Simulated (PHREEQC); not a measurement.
NaOH is added in steps, without added water, to 1 kg of water holding 1.8 mmol/kgw HF, 0.37 mmol/kgw KF, 2.1 mmol/kgw (NH4)2SiF6 and 0.43 mmol/kgw HCl, at 65 °C. O2 is buffered at 0.21 atm. The system is closed to CO2. Nothing may precipitate in this run.

Base run: PHREEQC, ion-association model, phreeqc.dat. Each further column changes one thing. The table gives HF (mol/kgw).

```
NaOH added (mol)      base  (NH4)2SiF6 from 0.0021 to 0.0042 mol/kgw  temperature from 65 to 90 °C  diluted 100-fold with water  solids may form
----------------  --------  ----------------------------------------  ----------------------------  ---------------------------  ---------------
0                  0.00468                                   0.00522                       0.00740                      2.90e-5          0.00529
0.00225            0.00326                                   0.00380                       0.00559                     2.89e-11          0.00386
0.0045             0.00224                                   0.00279                       0.00412                     1.39e-11          0.00284
0.00675            0.00154                                   0.00213                       0.00285                     9.12e-12          0.00205
0.009             0.000924                                   0.00167                       0.00144                     6.78e-12          0.00120
0.01125            1.49e-6                                   0.00133                       8.38e-6                     5.40e-12          1.43e-6
0.0135             1.53e-7                                   0.00106                       7.97e-7                     4.48e-12          1.26e-7
0.01575            2.25e-8                                  0.000812                       8.85e-8                     3.83e-12          1.18e-8
0.018              4.06e-9                                  0.000493                       1.91e-8                     3.34e-12          4.06e-9
```

In at least one series the solution becomes supersaturated in solids that the run did not let form, among them Quartz. Away from 25 °C the constants follow the database's enthalpies or fits; those with neither stay at their 25 °C values. SiF6-2 is the database's only silicon fluoride. Solids allowed in the column 'solids may form': Quartz, Halite, Sylvite.
